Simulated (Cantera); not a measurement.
A perfectly stirred reactor is fed with CH₄ : H₂O = 1 : 0.71 (molar parts), at 0.207 atm; it is held at 1825 K, and followed from long to short residence time.

Model: GRI-Mech 3.0 (53 species, 325 reactions), integrated in Cantera. GRI-Mech 3.0 stops at C3 and has no aromatics, soot or wall deposition, so with more carbon than oxygen in the feed, carbon stays in small species such as C2H2 where larger ones or solid carbon would form.

Problem. What does this change do: CH4 1 to 5.9 parts?

Solution. 
```
quantity                  before     after
----------------------  --------  --------
x(CH₄) at τ = 1.70 s      0.0150    0.0171
x(H₂O) at τ = 1.70 s      0.0552   0.00646
x(CH₂O) at τ = 1.70 s    2.16e-7   2.57e-8
x(H₂O₂) at τ = 1.70 s     <1e-12    <1e-12
x(CH₃) at τ = 1.70 s    0.000340  0.000374
x(CH₄) at τ = 77.0 ms     0.0609    0.0827
x(H₂O) at τ = 77.0 ms      0.204    0.0448
x(CH₂O) at τ = 77.0 ms   3.39e-6   6.84e-7
x(H₂O₂) at τ = 77.0 ms  3.73e-12    <1e-12
x(CH₃) at τ = 77.0 ms    0.00137   0.00162
```

Problem. What does this change do: pressure from 0.207 atm to 5.92 atm?

Solution. 
```
quantity                  before     after
----------------------  --------  --------
x(CH₄) at τ = 1.70 s      0.0150    0.0344
x(H₂O) at τ = 1.70 s      0.0552    0.0225
x(CH₂O) at τ = 1.70 s    2.16e-7   4.05e-7
x(H₂O₂) at τ = 1.70 s     <1e-12    <1e-12
x(CH₃) at τ = 1.70 s    0.000340  0.000149
x(CH₄) at τ = 77.0 ms     0.0609    0.0582
x(H₂O) at τ = 77.0 ms      0.204     0.127
x(CH₂O) at τ = 77.0 ms   3.39e-6   9.25e-7
x(H₂O₂) at τ = 77.0 ms  3.73e-12  1.71e-12
x(CH₃) at τ = 77.0 ms    0.00137  0.000267
```

Problem. What does this change do: CH4 1 to 1.4 parts?

Solution. 
```tsv
quantity	before	after
x(CH₄) at τ = 1.70 s	0.0150	0.0158
x(H₂O) at τ = 1.70 s	0.0552	0.0348
x(CH₂O) at τ = 1.70 s	2.16e-7	1.38e-7
x(H₂O₂) at τ = 1.70 s	<1e-12	<1e-12
x(CH₃) at τ = 1.70 s	0.000340	0.000353
x(CH₄) at τ = 77.0 ms	0.0609	0.0667
x(H₂O) at τ = 77.0 ms	0.204	0.158
x(CH₂O) at τ = 77.0 ms	3.39e-6	2.56e-6
x(H₂O₂) at τ = 77.0 ms	3.73e-12	2.05e-12
x(CH₃) at τ = 77.0 ms	0.00137	0.00144
```
